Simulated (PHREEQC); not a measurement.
PHREEQC input (Pitzer model, pitzer.dat):

```
SOLUTION 1
  temp 25
  units mol/kgw
  pH 7 charge
  C(4) 0.259
  Na 0.2698
  Cl 0.0018
END
```

Output (species under 1e-10 mol/kgw left out):

```
Initial solution 1.

-----------------------------Solution composition------------------------------

	Elements           Molality       Moles

	C(4)              2.590e-01   2.590e-01
	Cl                1.800e-03   1.800e-03
	Na                2.698e-01   2.698e-01

----------------------------Description of solution----------------------------

                                       pH  =   8.322      Charge balance
                                       pe  =   4.000
    Specific Conductance (µS/cm,  25°C)  = 19609
                        Density (g/cm³)  =   1.01277
                               Volume (L)  =   1.00914
                        Activity of water  =   0.992
                 Ionic strength (mol/kgw)  =   2.806e-01
                       Mass of water (kg)  =   1.000e+00
                 Total alkalinity (eq/kg)  =   2.680e-01
                       Total CO2 (mol/kg)  =   2.590e-01
                       Temperature (°C)  =  25.00
                  Electrical balance (eq)  =  -3.557e-12
 Percent error, 100*(Cat-|An|)/(Cat+|An|)  =  -0.00
                               Iterations  =  13
                         Gamma iterations  =   3
                      Osmotic coefficient  =   0.86940
                         Density of water  =   0.99704
                                  Total H  = 1.112587e+02
                                  Total O  = 5.628137e+01

----------------------------Distribution of species----------------------------

                                                    MacInnes  MacInnes
                                MacInnes       Log       Log       Log    mole V
   Species          Molality    Activity  Molality  Activity     Gamma  cm³/mol

   OH-             3.086e-06   2.107e-06    -5.511    -5.676    -0.166     -3.33
   H+              8.397e-09   4.765e-09    -8.076    -8.322    -0.246      0.00
   H2O             5.551e+01   9.917e-01     1.744    -0.004     0.000     18.07
C(4)          2.590e-01
   HCO3-           2.463e-01   1.836e-01    -0.609    -0.736    -0.128     25.68
   CO3-2           1.085e-02   1.764e-03    -1.965    -2.753    -0.789     -1.72
   CO2             1.849e-03   1.936e-03    -2.733    -2.713     0.020     34.43
Cl            1.800e-03
   Cl-             1.800e-03   1.245e-03    -2.745    -2.905    -0.160     18.53
Na            2.698e-01
   Na+             2.698e-01   1.843e-01    -0.569    -0.734    -0.165     -0.83

------------------------------Saturation indices-------------------------------

  Phase               SI** log IAP   log K(298 K,   1 atm)

  CO2(g)           -1.24     -2.71   -1.47  CO2
  H2O(g)           -1.51     -0.00    1.50  H2O
  Halite           -5.22     -3.64    1.58  NaCl
  Nahcolite        -1.07    -11.81  -10.74  NaHCO3
  Natron           -3.43     -4.26   -0.82  Na2CO3:10H2O
  Trona            -4.66    -16.04  -11.38  Na3H(CO3)2:2H2O

**For a gas, SI = log10(fugacity). Fugacity = pressure * phi / 1 atm.
  For ideal gases, phi = 1.
```

Precipitation was switched off in this run. Rows of some solids may be left out of the saturation table. The pe isn't typed and stays at its default of 4, so the indices of metals, sulfur and redox gases mean little.
